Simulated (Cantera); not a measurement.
An isothermal, constant-pressure homogeneous reactor starts with CH4 : CO2 = 1 : 1.9 (molar parts), at 1273 K and 9750 Torr. Integrator tolerance rtol = 1e-08.

Model: GRI-Mech 3.0 (53 species, 325 reactions), integrated in Cantera. The pressure lies above the range GRI-Mech 3.0 was tuned for (to about 10 atm).

Problem. What does this change do: CH4 1 to 0.28 parts?

Solution. 
| quantity | before | after |
|---|---|---|
| x(CH4) at 100 s | 0.174 (gas-phase equilibrium 0.00288) | 0.0399 (gas-phase equilibrium 1.21e-5) |
| x(CO2) at 100 s | 0.424 (gas-phase equilibrium 0.0926) | 0.681 (gas-phase equilibrium 0.451) |
| x(H2O2) at 100 s | <1e-12 (gas-phase equilibrium <1e-12) | <1e-12 (gas-phase equilibrium <1e-12) |
| x(OH) at 100 s | 1.68e-9 (gas-phase equilibrium 3.92e-10) | 1.98e-9 (gas-phase equilibrium 1.26e-9) |
| x(CH2CO) at 100 s | 9.50e-6 (gas-phase equilibrium 1.03e-8) | 1.26e-5 (gas-phase equilibrium 1.43e-10) |

Problem. What does this change do: pressure from 9750 Torr to 100.0 Torr?

Solution. 
```
quantity                                             before                                     after
-----------------  ----------------------------------------  ----------------------------------------
x(CH4) at 100 s       0.174 (gas-phase equilibrium 0.00288)     0.299 (gas-phase equilibrium 3.23e-7)
x(CO2) at 100 s        0.424 (gas-phase equilibrium 0.0926)      0.613 (gas-phase equilibrium 0.0901)
x(H2O2) at 100 s      <1e-12 (gas-phase equilibrium <1e-12)     <1e-12 (gas-phase equilibrium <1e-12)
x(OH) at 100 s     1.68e-9 (gas-phase equilibrium 3.92e-10)  8.12e-10 (gas-phase equilibrium 3.78e-9)
x(CH2CO) at 100 s   9.50e-6 (gas-phase equilibrium 1.03e-8)  8.36e-7 (gas-phase equilibrium 1.14e-12)
```
